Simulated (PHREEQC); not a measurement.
PHREEQC input (Pitzer model, pitzer.dat):

```
SOLUTION 1
  temp 25
  units mol/kgw
  pH 7 charge
  S(6) 0.56
  Na 1.12
  Cl 0.5
  Sr 0.25
  Br 0.38
  K 0.38
END
```

Output:

```
Initial solution 1.

-----------------------------Solution composition------------------------------

	Elements           Molality       Moles

	Br                3.800e-01   3.800e-01
	Cl                5.000e-01   5.000e-01
	K                 3.800e-01   3.800e-01
	Na                1.120e+00   1.120e+00
	S(6)              5.600e-01   5.600e-01
	Sr                2.500e-01   2.500e-01

----------------------------Description of solution----------------------------

                                       pH  =   7.196      Charge balance
                                       pe  =   4.000
    Specific Conductance (µS/cm,  25°C)  = 97820
                        Density (g/cm³)  =   1.12392
                               Volume (L)  =   1.03601
                        Activity of water  =   0.955
                 Ionic strength (mol/kgw)  =   2.810e+00
                       Mass of water (kg)  =   1.000e+00
                 Total alkalinity (eq/kg)  =   7.585e-15
                       Temperature (°C)  =  25.00
                  Electrical balance (eq)  =  -2.402e-10
 Percent error, 100*(Cat-|An|)/(Cat+|An|)  =  -0.00
                               Iterations  =  11
                         Gamma iterations  =   4
                      Osmotic coefficient  =   0.80259
                         Density of water  =   0.99704
                                  Total H  = 1.110124e+02
                                  Total O  = 5.774622e+01

----------------------------Distribution of species----------------------------

                                                    MacInnes  MacInnes
                                MacInnes       Log       Log       Log    mole V
   Species          Molality    Activity  Molality  Activity     Gamma  cm³/mol

   OH-             3.756e-07   1.517e-07    -6.425    -6.819    -0.394      0.51
   H+              8.937e-08   6.373e-08    -7.049    -7.196    -0.147      0.00
   H2O             5.551e+01   9.549e-01     1.744    -0.020     0.000     18.07
Br            3.800e-01
   Br-             3.800e-01   2.274e-01    -0.420    -0.643    -0.223     25.85
Cl            5.000e-01
   Cl-             5.000e-01   2.847e-01    -0.301    -0.546    -0.245     19.50
K             3.800e-01
   K+              3.800e-01   1.969e-01    -0.420    -0.706    -0.285     10.71
Na            1.120e+00
   Na+             1.120e+00   6.757e-01     0.049    -0.170    -0.219      0.42
S(6)          5.600e-01
   SO4-2           5.600e-01   1.799e-02    -0.252    -1.745    -1.493     22.57
   HSO4-           2.863e-07   1.092e-07    -6.543    -6.962    -0.419     41.59
Sr            2.500e-01
   Sr+2            2.500e-01   2.948e-02    -0.602    -1.531    -0.928    -14.85

------------------------------Saturation indices-------------------------------

  Phase               SI** log IAP   log K(298 K,   1 atm)

  Arcanite         -1.28     -3.16   -1.88  K2SO4
  Celestite         3.38     -3.28   -6.66  SrSO4
  Glaserite        -1.97     -5.78   -3.80  NaK3(SO4)2
  H2O(g)           -1.52     -0.02    1.50  H2O
  Halite           -2.30     -0.72    1.58  NaCl
  Mirabilite       -1.05     -2.29   -1.24  Na2SO4:10H2O
  Misenite        -50.23    -61.03  -10.81  K8H6(SO4)7
  Sylvite          -2.15     -1.25    0.90  KCl
  Thenardite       -1.79     -2.09   -0.30  Na2SO4

**For a gas, SI = log10(fugacity). Fugacity = pressure * phi / 1 atm.
  For ideal gases, phi = 1.
```

Precipitation was switched off in this run. The solution is supersaturated, for example in Celestite, so a real one may precipitate; this is no full list. Complexes and solids missing from the database can't appear. Rows of some solids may be left out of the saturation table. The pe isn't typed and stays at its default of 4, so the indices of metals, sulfur and redox gases mean little.
